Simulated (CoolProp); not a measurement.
The fluid at 298.15 K and 0.333 MPa flows at 4.1 m/s in a round tube of 50 mm bore and 0.25 µm roughness, fully developed (64/Re and Nu = 3.66 if laminar; Colebrook and Gnielinski if turbulent). The same conditions are run with several fluids, on thermodynamics alone (safety and materials aside).

Model: reference Helmholtz-energy equation of state of each fluid (benzene: Thol 2012; n-dodecane: Lemmon 2004; n-nonane: Lemmon 2006; ethylbenzene: Zhou 2012; n-heptane: Span 2003), in CoolProp.

```csv
fluid,Reynolds number,Darcy friction factor,pressure drop (Pa/m),heat-transfer coefficient (W/(m² K)),mass flow (kg/h)
benzene,297000,0.0145,2140,4470,25300
n-dodecane,112000,0.0176,2210,2880,21600
n-nonane,223000,0.0153,1840,3780,20700
ethylbenzene,288000,0.0146,2120,4170,25000
n-heptane,356000,0.0141,1610,4470,19700
```

Transport values come from each fluid's own correlations; those of ethylbenzene are estimates that may be off by 10 % or more.
